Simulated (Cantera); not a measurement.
A freely propagating, adiabatic, planar premixed flame of 8.26 % C2H6, 19.3 % O2, 72.5 % N2, equivalence ratio 1.5, unburnt at 698 K and 1.01 bar; mixture-averaged transport, grid criteria slope 0.08 and curve 0.16, no radiation.

Detailed kinetics in Cantera: GRI-Mech 3.0 (53 species, 325 reactions). Burning velocities carry a grid error of a few per cent, more on coarse grids.

**Question.** Predict: laminar burning velocity; thermal thickness; peak x(HCO); peak x(HO2); peak x(O).

**Answer.** 
- laminar burning velocity = 121 cm/s
- thermal thickness = 0.360 mm
- peak x(HCO) = 6.12e-5
- peak x(HO2) = 0.000446
- peak x(O) = 0.000362
